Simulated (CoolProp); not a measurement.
The fluid at 435 K and 5.83 MPa flows at 0.71 m/s in a round tube of 6 mm bore and 45 µm roughness, fully developed (64/Re and Nu = 3.66 if laminar; Colebrook and Gnielinski if turbulent). The same conditions are run with several fluids, on thermodynamics alone (safety and materials aside).

Model: reference Helmholtz-energy equation of state of each fluid (C3F8 (R218): Lemmon 2006; R407C: Lemmon 2003; CHF3 (R23): Penoncello 2003; R125: Lemmon 2005; propylene: Lemmon 2013), in CoolProp. Blends and air are pseudo-pure fits.

Question: Rank C3F8 (R218), R407C, CHF3 (R23), R125, propylene by Reynolds number, highest first.

Answer: C3F8 (R218) (61500), R125 (44900), R407C (33800), CHF3 (R23) (23900), propylene (23400)

```
fluid        Darcy friction factor  pressure drop (Pa/m)  heat-transfer coefficient (W/(m² K))  mass flow (kg/h)
-----------  ---------------------  --------------------  ------------------------------------  ----------------
C3F8 (R218)                 0.0356                   649                                  1510              31.4
R407C                       0.0365                   281                                   768              13.3
CHF3 (R23)                  0.0373                   197                                   459              9.10
R125                        0.0360                   376                                   963              18.0
propylene                   0.0373                   146                                   794              6.74
```

Transport values come from each fluid's own correlations; those of C3F8 (R218), propylene are estimates that may be off by 10 % or more.
